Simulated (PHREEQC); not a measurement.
PHREEQC input (ion-association model, phreeqc.dat):

```
SOLUTION 1
  temp 25
  units mol/kgw
  pH 7 charge
  F 0.22316
  N(-3) 0.04416
  Si 0.022
END
```

Output (species under 1e-10 mol/kgw left out):

```
Initial solution 1.

-----------------------------Solution composition------------------------------

	Elements           Molality       Moles

	F                 2.232e-01   2.232e-01
	N(-3)             4.416e-02   4.416e-02
	Si                2.200e-02   2.200e-02

----------------------------Description of solution----------------------------

                                       pH  =   2.069      Charge balance
                                       pe  =   4.000
    Specific Conductance (µS/cm,  25°C)  = 6187
                        Density (g/cm³)  =   1.00000
                               Volume (L)  =   1.00575
                        Activity of water  =   0.997
                 Ionic strength (mol/kgw)  =   7.637e-02
                       Mass of water (kg)  =   1.000e+00
                 Total alkalinity (eq/kg)  =  -1.790e-01
                       Temperature (°C)  =  25.00
                  Electrical balance (eq)  =  -1.106e-11
 Percent error, 100*(Cat-|An|)/(Cat+|An|)  =  -0.00
                               Iterations  =  11
                                  Total H  = 1.112801e+02
                                  Total O  = 5.550622e+01

----------------------------Distribution of species----------------------------

                                               Log       Log       Log    mole V
   Species          Molality    Activity  Molality  Activity     Gamma  cm³/mol

   H+              1.021e-02   8.537e-03    -1.991    -2.069    -0.078      0.00
   H2O             5.551e+01   9.972e-01     1.744    -0.001     0.000     18.07
F             2.232e-01
   HF              7.840e-02   7.979e-02    -1.106    -1.098     0.008     12.50
   SiF6-2          2.200e-02   9.009e-03    -1.658    -2.045    -0.388     43.50
   F-              7.972e-03   6.232e-03    -2.098    -2.205    -0.107     -1.08
   HF2-            2.395e-03   1.908e-03    -2.621    -2.719    -0.099     22.29
N(-3)         4.416e-02
   NH4+            4.416e-02   3.390e-02    -1.355    -1.470    -0.115     18.15
   NH3             2.223e-09   2.263e-09    -8.653    -8.645     0.008     24.42
Si            2.200e-02
   SiF6-2          2.200e-02   9.009e-03    -1.658    -2.045    -0.388     43.50

------------------------------Saturation indices-------------------------------

  Phase               SI** log IAP   log K(298 K,   1 atm)

  Chalcedony       -7.17    -10.72   -3.55  SiO2
  H2(g)           -12.19    -15.29   -3.10  H2
  H2O(g)           -1.50     -0.00    1.50  H2O
  NH3(g)          -10.44     -8.65    1.80  NH3
  O2(g)           -58.92    -61.81   -2.89  O2
  Quartz           -6.74    -10.72   -3.98  SiO2
  SiO2(a)          -8.01    -10.72   -2.71  SiO2

**For a gas, SI = log10(fugacity). Fugacity = pressure * phi / 1 atm.
  For ideal gases, phi = 1.
```

No solid was allowed to form. SiF6-2 is the database's only silicon fluoride. Rows of some solids may be left out of the saturation table. The pe isn't typed and stays at its default of 4, so the indices of metals, sulfur and redox gases mean little. The printed conductance leaves out ions that have no diffusion coefficient in the database.
